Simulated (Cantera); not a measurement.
A freely propagating, adiabatic, planar premixed flame of C2H4 : O2 : N2 = 1 : 4.05 : 15.2 (molar parts), equivalence ratio 0.74, unburnt at 350 K and 100.0 Torr; mixture-averaged transport, grid criteria slope 0.08 and curve 0.16, no radiation.

Model: GRI-Mech 3.0 (53 species, 325 reactions), integrated in Cantera. GRI-Mech 3.0 was tuned for natural gas; its chemistry of ethylene as a main component is partial and can be far from experiment. Burning velocities carry a grid error of a few per cent, more on coarse grids.

x: mole fraction of selected species; z is measured from the peak of heat release.

```tsv
z (mm)	T (K)	u (m/s)	x C2H4	x O2	x CH3	x H2O2	x NO2	x C2H2
-5.87	350	1.00	0.0494	0.200	<1e-8	<1e-8	<1e-8	<1e-8
-3.91	350	1.01	0.0494	0.200	<1e-8	2.86e-8	<1e-8	<1e-8
-2.93	351	1.01	0.0493	0.200	4.57e-8	2.37e-7	<1e-8	1.02e-7
-1.96	361	1.04	0.0491	0.199	4.30e-7	3.09e-6	<1e-8	2.15e-6
-0.978	[?]	1.77	[?]	[?]	[?]	[?]	<1e-8	[?]
-0.489	1012	2.99	0.0262	0.148	0.000508	3.15e-5	<1e-8	0.000515
0	1390	4.16	0.00782	0.110	0.000538	7.06e-6	<1e-8	0.000781
0.489	1566	4.71	0.000771	0.0866	0.000121	2.84e-7	<1e-8	0.000200
0.978	1609	4.83	2.99e-5	0.0759	8.48e-6	1.54e-7	<1e-8	1.06e-5
1.96	1640	4.90	3.99e-8	0.0678	4.15e-8	1.42e-7	<1e-8	1.66e-8
3.91	1680	4.99	<1e-8	0.0624	<1e-8	[?]	<1e-8	<1e-8
7.82	1731	5.12	<1e-8	0.0599	<1e-8	9.71e-8	<1e-8	<1e-8
15.6	1796	5.29	<1e-8	0.0586	<1e-8	6.97e-8	<1e-8	<1e-8
```

### Question
Complete the blanks.

### Answer

- -0.978, T (K): 609
- -0.978, x C2H4: 0.0422
- -0.978, x O2: 0.181
- -0.978, x CH3: 0.000129
- -0.978, x H2O2: 2.87e-5
- -0.978, x C2H2: 0.000125
- 3.91, x H2O2: 1.23e-7
